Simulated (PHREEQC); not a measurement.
PHREEQC input (ion-association model, phreeqc.dat):

```
SOLUTION 1
  temp 25
  units mol/kgw
  pH 7 charge
  N(5) 0.0084
  Cu(2) 0.0042
  Cl 0.308
  Fe(3) 0.016
END
```

Output (species under 1e-10 mol/kgw left out):

```
Initial solution 1.

-----------------------------Solution composition------------------------------

	Elements           Molality       Moles

	Cl                3.080e-01   3.080e-01
	Cu(2)             4.200e-03   4.200e-03
	Fe(3)             1.600e-02   1.600e-02
	N(5)              8.400e-03   8.400e-03

----------------------------Description of solution----------------------------

                                       pH  =   0.693      Charge balance
                                       pe  =   4.000
    Specific Conductance (µS/cm,  25°C)  = 85610
                        Density (g/cm³)  =   1.00427
                               Volume (L)  =   1.00855
                        Activity of water  =   0.990
                 Ionic strength (mol/kgw)  =   3.240e-01
                       Mass of water (kg)  =   1.000e+00
                 Total alkalinity (eq/kg)  =  -2.920e-01
                       Temperature (°C)  =  25.00
                  Electrical balance (eq)  =  -4.374e-17
 Percent error, 100*(Cat-|An|)/(Cat+|An|)  =  -0.00
                               Iterations  =  14
                                  Total H  = 1.112725e+02
                                  Total O  = 5.553147e+01

----------------------------Distribution of species----------------------------

                                               Log       Log       Log    mole V
   Species          Molality    Activity  Molality  Activity     Gamma  cm³/mol

   H+              2.601e-01   2.027e-01    -0.585    -0.693    -0.108      0.00
   H2O             5.551e+01   9.901e-01     1.744    -0.004     0.000     18.07
Cl            3.080e-01
   Cl-             2.919e-01   1.985e-01    -0.535    -0.702    -0.167     18.57
   FeCl+2          9.311e-03   2.338e-03    -2.031    -2.631    -0.600     (0)
   FeCl2+          2.928e-03   2.073e-03    -2.533    -2.683    -0.150     (0)
   CuCl+           7.540e-04   5.144e-04    -3.123    -3.289    -0.166      1.35
   CuCl2           5.089e-05   5.483e-05    -4.293    -4.261     0.032     31.02
   FeCl3           3.819e-05   4.114e-05    -4.418    -4.386     0.032     (0)
   CuCl3-          5.661e-08   3.862e-08    -7.247    -7.413    -0.166     (0)
   CuCl4-2         1.530e-10   3.842e-11    -9.815   -10.415    -0.600     (0)
Cu(2)         4.200e-03
   Cu+2            3.395e-03   9.628e-04    -2.469    -3.016    -0.547    -25.60
   CuCl+           7.540e-04   5.144e-04    -3.123    -3.289    -0.166      1.35
   CuCl2           5.089e-05   5.483e-05    -4.293    -4.261     0.032     31.02
   CuCl3-          5.661e-08   3.862e-08    -7.247    -7.413    -0.166     (0)
   CuCl4-2         1.530e-10   3.842e-11    -9.815   -10.415    -0.600     (0)
Fe(3)         1.600e-02
   FeCl+2          9.311e-03   2.338e-03    -2.031    -2.631    -0.600     (0)
   Fe+3            3.673e-03   3.900e-04    -2.435    -3.409    -0.974     (0)
   FeCl2+          2.928e-03   2.073e-03    -2.533    -2.683    -0.150     (0)
   FeOH+2          4.899e-05   1.230e-05    -4.310    -4.910    -0.600     (0)
   FeCl3           3.819e-05   4.114e-05    -4.418    -4.386     0.032     (0)
   Fe2(OH)2+4      5.980e-07   4.072e-09    -6.223    -8.390    -2.167     (0)
   Fe(OH)2+        2.775e-08   1.990e-08    -7.557    -7.701    -0.144     (0)
N(5)          8.400e-03
   NO3-            8.400e-03   5.474e-03    -2.076    -2.262    -0.186     30.03

------------------------------Saturation indices-------------------------------

  Phase               SI** log IAP   log K(298 K,   1 atm)

  Fe(OH)3(a)       -6.23     -1.34    4.89  Fe(OH)3
  Goethite         -0.34     -1.34   -1.00  FeOOH
  H2(g)            -9.44    -12.54   -3.10  H2
  H2O(g)           -1.51     -0.00    1.50  H2O
  Hematite          1.34     -2.67   -4.01  Fe2O3
  O2(g)           -64.42    -67.32   -2.89  O2

**For a gas, SI = log10(fugacity). Fugacity = pressure * phi / 1 atm.
  For ideal gases, phi = 1.
```

Precipitation was switched off in this run. The solution is supersaturated, for example in Hematite (slow to form), so a real one may precipitate; this is no full list. Species that the database lacks are ignored. Rows of some solids may be left out of the saturation table. The pe isn't typed and stays at its default of 4, so the indices of metals, sulfur and redox gases mean little. The printed conductance leaves out ions that have no diffusion coefficient in the database.
